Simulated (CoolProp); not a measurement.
A single-stage vapour-compression cycle with the fluid: evaporating at 259.15 K (dew point), condensing at 298.15 K (bubble point), superheat 8 K, subcooling 8 K, compressor efficiency 0.7, no pressure losses. The same conditions are run with several fluids, on thermodynamics alone (safety and materials aside).

Model: reference Helmholtz-energy equation of state of each fluid (sulfur dioxide: Gao 2016; hydrogen chloride: Thol 2018; n-butane: Bücker 2006; R1123: Akasaka 2020; ammonia: Gao 2020; R125: Lemmon 2005), in CoolProp.

```tsv
fluid	cooling COP	pressure ratio	discharge temperature (K)	refrigerating effect (kJ/kg)	volumetric capacity (kJ/m³)
sulfur dioxide	4.07	4.64	404.6	356	886
hydrogen chloride	3.55	2.69	374.7	290	10100
n-butane	4.26	4.14	318.1	338	534
R1123	3.83	3.02	326.6	148	4380
ammonia	4.02	4.07	404.4	1190	2340
R125	3.90	3.28	315.4	111	2790
```
